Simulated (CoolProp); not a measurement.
A simple Rankine cycle with CF3OCH3 (HFE-143m): condensing at 317.15 K, boiler at 2.26 MPa, turbine inlet 419 K, turbine efficiency 0.7, pump efficiency 0.6, no recuperator. Each further row changes one setting.

Computed with CoolProp (reference Helmholtz-energy equation of state, Akasaka 2012).

```
case                             thermal efficiency (%)  net work (kJ/kg)  heat in (kJ/kg)  turbine exit temperature (K)  volume ratio over the turbine
-------------------------------  ----------------------  ----------------  ---------------  ----------------------------  -----------------------------
as stated                                           5.8              15.2              262                         392.4                            [?]
condensing temperature 309.15 K                     7.0              19.2              274                         386.7                            [?]
boiler pressure 1.58 MPa                            3.5              9.56              270                         404.6                            [?]
turbine efficiency 0.6                              4.8              12.7              262                         394.5                           2.43
```

**Question.** Complete the blanks.

**Answer.** 
- as stated, volume ratio over the turbine: 2.41
- condensing temperature 309.15 K, volume ratio over the turbine: 2.97
- boiler pressure 1.58 MPa, volume ratio over the turbine: 1.65
